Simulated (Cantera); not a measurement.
Feed: 1 mol C, 3.7 mol CO₂, 2.4 mol N₂, equilibrated at 2175 K and 0.000240 bar.

Method: chemical equilibrium by Gibbs-energy minimisation in Cantera with the NASA 1993 tables (ideal gas, pure condensed phases). Candidate condensed phases: C; 24 gas species. Kinetics and transport are ignored.

Base state: CO 0.378, N₂ 0.312, CO₂ 0.236, O₂ 0.0415, O 0.0303, NO 0.00333 (mole fractions); condensed: gas only.

**Question.** What changes in the equilibrium state with this change: C replaced by CH₄?

**Answer.** 
```csv
species,before,after
CO,0.378,0.360
N₂,0.312,0.243
CO₂,0.236,0.118
H₂O,0,0.0988
H,0,0.0759
H₂,0,0.0580
OH,0,0.0174
O₂,0.0415,0.0115
O,0.0303,0.0159
NO,0.00333,0.00155
```
Further candidate phases: C₆H₆, C₇H₈, C₈H₁₈, H₂O.
